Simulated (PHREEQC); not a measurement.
Dissolve 2.1 mmol/kgw HF, 9.7 mmol/kgw NH4HF2 and 0.0032 mmol/kgw H4SiO4 at 80 °C. Closed to the air; pH follows from the charge balance.

All values are PHREEQC results (ion-association model, wateq4f.dat), not measurements.

Problem. Give the saturation index SI = log(IAP/K) of Chalcedony (SiO2), Quartz (SiO2), before anything precipitates. Which could form?

Solution. Chalcedony -4.44; Quartz -4.15. All of them are undersaturated. (pH 3.54.)

At this temperature some constants are extrapolated from 25 °C, and those without enthalpy data are left unchanged. SiF6-2 is the database's only silicon fluoride.
